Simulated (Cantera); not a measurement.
Mixture: CH3OH : O2 : N2 : H2O = 1 : 1.92 : 7.23 : 0.22 (molar parts), at 1.10 bar, adiabatic and at constant volume. Ignition delay is the time to a rise of 400 K.

Model: GRI-Mech 3.0 (53 species, 325 reactions), integrated in Cantera. GRI-Mech 3.0 was tuned for natural gas; its chemistry of methanol as a main component is partial and can be far from experiment.

Question: At T0 = 1450 K, what is the delay, and which 6 reactions control it most (d ln τ / d ln k, from doubling and halving each rate constant)?

Answer: The delay is 0.308 ms.
```tsv
reaction	d ln τ / d ln k	faster rate
2 OH (+M) <=> H2O2 (+M)	-0.24	shortens it
CH2O + HO2 <=> H2O2 + HCO	-0.22	shortens it
CH3 + OH (+M) <=> CH3OH (+M)	-0.20	shortens it
CH2(S) + H2O (+M) <=> CH3OH (+M)	-0.16	shortens it
H + O2 <=> O + OH	-0.14	shortens it
CH3OH + OH <=> CH3O + H2O	-0.11	shortens it
```
